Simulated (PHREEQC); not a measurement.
Part of a PHREEQC output (ion-association model, phreeqc.dat) (species under 1e-09 mol/kgw left out):

```
Initial solution 1.

-----------------------------Solution composition------------------------------

	Elements           Molality       Moles

	Br                2.100e-01   2.100e-01
	C(4)              4.700e-05   4.700e-05
	K                 2.101e-01   2.101e-01

----------------------------Description of solution----------------------------

                                       pH  =   8.206      Charge balance
                                       pe  =   4.000
    Specific Conductance (µS/cm,  74°C)  = 55936
                        Density (g/cm³)  =   0.99254
                               Volume (L)  =   1.03270
                        Activity of water  =   0.993
                 Ionic strength (mol/kgw)  =   2.101e-01
                       Mass of water (kg)  =   1.000e+00
                 Total alkalinity (eq/kg)  =   9.400e-05
                       Total CO2 (mol/kg)  =   4.700e-05
                       Temperature (°C)  =  74.00
                  Electrical balance (eq)  =  -5.446e-14
 Percent error, 100*(Cat-|An|)/(Cat+|An|)  =  -0.00
                               Iterations  =   6
                                  Total H  = 1.110125e+02
                                  Total O  = 5.550640e+01

----------------------------Distribution of species----------------------------

                                               Log       Log       Log    mole V
   Species          Molality    Activity  Molality  Activity     Gamma  cm³/mol

   OH-             4.598e-05   3.126e-05    -4.337    -4.505    -0.168     -3.52
   H+              7.976e-09   6.220e-09    -8.098    -8.206    -0.108      0.00
   H2O             5.551e+01   9.929e-01     1.744    -0.003     0.000     18.47
Br            2.100e-01
   Br-             2.100e-01   1.399e-01    -0.678    -0.854    -0.176     25.44
C(4)          4.700e-05
   HCO3-           4.516e-05   3.266e-05    -4.345    -4.486    -0.141     26.62
   CO3-2           1.437e-06   3.932e-07    -5.842    -6.405    -0.563     -5.90
   CO2             4.064e-07   4.265e-07    -6.391    -6.370     0.021     37.01
K             2.101e-01
   K+              2.101e-01   1.439e-01    -0.678    -0.842    -0.164     10.33

------------------------------Saturation indices-------------------------------

  Phase               SI** log IAP   log K(347 K,   1 atm)

  CO2(g)           -4.50     -6.37   -1.87  CO2
  H2(g)           -24.61    -27.74   -3.13  H2
  H2O(g)           -0.44     -0.00    0.44  H2O
  O2(g)           -20.22    -23.32   -3.10  O2

**For a gas, SI = log10(fugacity). Fugacity = pressure * phi / 1 atm.
  For ideal gases, phi = 1.
```

**Question.** What share of the C does its main species hold, and what mean charge does dissolved C carry?

**Answer.** HCO3- holds 96 % of the C; over all its species the charge per C is -1.02.

This is a speciation only: nothing precipitates in the calculation. Complexes and solids missing from the database can't appear. At this temperature some constants are extrapolated from 25 °C, and those without enthalpy data are left unchanged. Rows of some solids may be left out of the saturation table. The pe isn't typed and stays at its default of 4, so the indices of metals, sulfur and redox gases mean little. Solids whose constants lack an enthalpy keep their 25 °C log K in the table.
